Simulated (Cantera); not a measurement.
A freely propagating, adiabatic, planar premixed flame of 6.14 % C2H6, 19.5 % O2, 73.7 % N2, 0.675 % H2, unburnt at 350 K and 1.48 atm; mixture-averaged transport, grid criteria slope 0.08 and curve 0.16, no radiation.

Detailed kinetics in Cantera: GRI-Mech 3.0 (53 species, 325 reactions). Burning velocities carry a grid error of a few per cent, more on coarse grids.

x: mole fraction of selected species; z is measured from the peak of heat release.

```json
[
 {"z (mm)": "-0.740", "T (K)": "350", "u (m/s)": "0.521", "x C2H6": "0.0613", "x O2": "0.195", "x NO": "<1e-8", "x HCN": "<1e-8", "x NO2": "<1e-8", "x HO2": "?"},
 {"z (mm)": "-0.493", "T (K)": "352", "u (m/s)": "0.524", "x C2H6": "0.0612", "x O2": "0.195", "x NO": "<1e-8", "x HCN": "<1e-8", "x NO2": "<1e-8", "x HO2": "?"},
 {"z (mm)": "-0.370", "T (K)": "360", "u (m/s)": "0.537", "x C2H6": "0.0610", "x O2": "0.194", "x NO": "<1e-8", "x HCN": "<1e-8", "x NO2": "2.95e-8", "x HO2": "?"},
 {"z (mm)": "-0.247", "T (K)": "427", "u (m/s)": "0.642", "x C2H6": "0.0596", "x O2": "0.188", "x NO": "1.05e-7", "x HCN": "1.06e-7", "x NO2": "3.07e-7", "x HO2": "?"},
 {"z (mm)": "-0.123", "T (K)": "886", "u (m/s)": "1.37", "x C2H6": "0.0430", "x O2": "0.147", "x NO": "3.00e-6", "x HCN": "1.53e-6", "x NO2": "1.14e-6", "x HO2": "?"},
 {"z (mm)": "-0.0617", "T (K)": "1340", "u (m/s)": "2.12", "x C2H6": "0.0192", "x O2": "0.102", "x NO": "8.57e-6", "x HCN": "3.76e-6", "x NO2": "3.15e-7", "x HO2": "?"},
 {"z (mm)": "0", "T (K)": "1753", "u (m/s)": "2.82", "x C2H6": "0.00132", "x O2": "0.0529", "x NO": "1.68e-5", "x HCN": "7.23e-6", "x NO2": "1.96e-8", "x HO2": "?"},
 {"z (mm)": "0.0617", "T (K)": "1927", "u (m/s)": "3.10", "x C2H6": "3.91e-6", "x O2": "0.0247", "x NO": "2.83e-5", "x HCN": "7.04e-6", "x NO2": "<1e-8", "x HO2": "?"},
 {"z (mm)": "0.123", "T (K)": "1979", "u (m/s)": "3.17", "x C2H6": "<1e-8", "x O2": "0.0147", "x NO": "3.65e-5", "x HCN": "3.42e-6", "x NO2": "<1e-8", "x HO2": "?"},
 {"z (mm)": "0.247", "T (K)": "2030", "u (m/s)": "3.23", "x C2H6": "<1e-8", "x O2": "0.00954", "x NO": "4.36e-5", "x HCN": "5.86e-7", "x NO2": "<1e-8", "x HO2": "?"},
 {"z (mm)": "0.493", "T (K)": "2091", "u (m/s)": "3.31", "x C2H6": "<1e-8", "x O2": "0.00700", "x NO": "5.02e-5", "x HCN": "2.81e-8", "x NO2": "<1e-8", "x HO2": "?"},
 {"z (mm)": "0.986", "T (K)": "2156", "u (m/s)": "3.40", "x C2H6": "<1e-8", "x O2": "0.00481", "x NO": "5.89e-5", "x HCN": "<1e-8", "x NO2": "<1e-8", "x HO2": "?"},
 {"z (mm)": "1.97", "T (K)": "2211", "u (m/s)": "3.48", "x C2H6": "<1e-8", "x O2": "0.00285", "x NO": "7.04e-5", "x HCN": "<1e-8", "x NO2": "<1e-8", "x HO2": "?"}
]
```

Q: Fill in the missing entries.

A: 
- -0.740, x HO2: 8.57e-8
- -0.493, x HO2: 8.67e-7
- -0.370, x HO2: 4.15e-6
- -0.247, x HO2: 4.46e-5
- -0.123, x HO2: 0.000378
- -0.0617, x HO2: 0.000310
- 0, x HO2: 0.000125
- 0.0617, x HO2: 1.70e-5
- 0.123, x HO2: 6.63e-6
- 0.247, x HO2: 4.19e-6
- 0.493, x HO2: 2.86e-6
- 0.986, x HO2: 1.76e-6
- 1.97, x HO2: 9.46e-7
